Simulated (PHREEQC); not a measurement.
PHREEQC input (ion-association model, phreeqc.dat):

```
SOLUTION 1
  temp 5
  units mmol/kgw
  pH 7 charge
  Br 24
  Ba 12
END
```

Output:

```
Initial solution 1.

-----------------------------Solution composition------------------------------

	Elements           Molality       Moles

	Ba                1.200e-02   1.200e-02
	Br                2.400e-02   2.400e-02

----------------------------Description of solution----------------------------

                                       pH  =   7.334      Charge balance
                                       pe  =   4.000
    Specific Conductance (µS/cm,   5°C)  = 1651
                        Density (g/cm³)  =   1.00314
                               Volume (L)  =   1.00042
                        Activity of water  =   0.999
                 Ionic strength (mol/kgw)  =   3.600e-02
                       Mass of water (kg)  =   1.000e+00
                 Total alkalinity (eq/kg)  =  -6.453e-19
                       Temperature (°C)  =   5.00
                  Electrical balance (eq)  =   3.575e-18
 Percent error, 100*(Cat-|An|)/(Cat+|An|)  =   0.00
                               Iterations  =   4
                                  Total H  = 1.110124e+02
                                  Total O  = 5.550622e+01

----------------------------Distribution of species----------------------------

                                               Log       Log       Log    mole V
   Species          Molality    Activity  Molality  Activity     Gamma  cm³/mol

   H+              5.324e-08   4.634e-08    -7.274    -7.334    -0.060      0.00
   OH-             4.800e-08   4.019e-08    -7.319    -7.396    -0.077     -5.35
   H2O             5.551e+01   9.994e-01     1.744    -0.000     0.000     18.02
Ba            1.200e-02
   Ba+2            1.200e-02   6.080e-03    -1.921    -2.216    -0.295    -13.95
   BaOH+           5.239e-09   4.442e-09    -8.281    -8.352    -0.072     (0)
Br            2.400e-02
   Br-             2.400e-02   2.000e-02    -1.620    -1.699    -0.079     23.18
H(0)          3.733e-26
   H2              1.867e-26   1.882e-26   -25.729   -25.725     0.004     28.63
O(0)          0.000e+00
   O2              0.000e+00   0.000e+00   -47.852   -47.848     0.004     28.29

------------------------------Saturation indices-------------------------------

  Phase               SI** log IAP   log K(278 K,   1 atm)

  H2(g)           -22.69    -25.73   -3.03  H2
  H2O(g)           -2.06     -0.00    2.06  H2O
  O2(g)           -45.13    -47.85   -2.71  O2

**For a gas, SI = log10(fugacity). Fugacity = pressure * phi / 1 atm.
  For ideal gases, phi = 1.
```

No solid was allowed to form. Away from 25 °C the constants follow the database's enthalpies or fits; those with neither stay at their 25 °C values. Rows of some solids may be left out of the saturation table. The pe isn't typed and stays at its default of 4, so the indices of metals, sulfur and redox gases mean little. Solids whose constants lack an enthalpy keep their 25 °C log K in the table.
